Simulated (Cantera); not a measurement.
An isothermal, constant-pressure homogeneous reactor starts with CH4 : CO2 : N2 = 1 : 1.1 : 0.01 (molar parts), at 1275 K and 203 Torr.

Cantera simulation using GRI-Mech 3.0 (53 species, 325 reactions); the numbers are that mechanism's predictions, not measurements.

x: mole fraction; the columns are a selection and need not sum to one.

```
t (s)     x CH4  x CO2    x CH3    x C2H2   x HO2   x CH2CO       x H
--------  -----  -----  -------  --------  ------  --------  --------
3.00e-6   0.474  0.521  1.87e-9    <1e-12  <1e-12    <1e-12  2.94e-10
1.44e-5   0.474  0.521  1.01e-8    <1e-12  <1e-12    <1e-12  3.03e-10
6.95e-5   0.474  0.521  5.00e-8    <1e-12  <1e-12    <1e-12  3.03e-10
0.000334  0.474  0.521  2.41e-7    <1e-12  <1e-12    <1e-12  3.03e-10
0.00161   0.474  0.521  1.15e-6    <1e-12  <1e-12    <1e-12  3.04e-10
0.00775   0.474  0.521  4.56e-6  8.93e-12  <1e-12    <1e-12  3.23e-10
0.0373    0.474  0.521        …         …  <1e-12    <1e-12  3.62e-10
0.179     0.474  0.521  8.95e-6   1.06e-7  <1e-12    <1e-12  4.80e-10
0.863     0.473  0.521  1.37e-5   9.84e-6  <1e-12  2.18e-11   1.42e-9
4.16      0.469  0.520  1.60e-5  0.000608  <1e-12   1.69e-9   8.19e-9
20.0      0.448  0.510        …         …  <1e-12         …         …
```

Question: What belongs in the gaps?

Answer: 
- 0.0373, x CH3: 6.98e-6
- 0.0373, x C2H2: 1.73e-9
- 20.0, x CH3: 1.43e-5
- 20.0, x C2H2: 0.00734
- 20.0, x CH2CO: 9.42e-8
- 20.0, x H: 3.77e-8
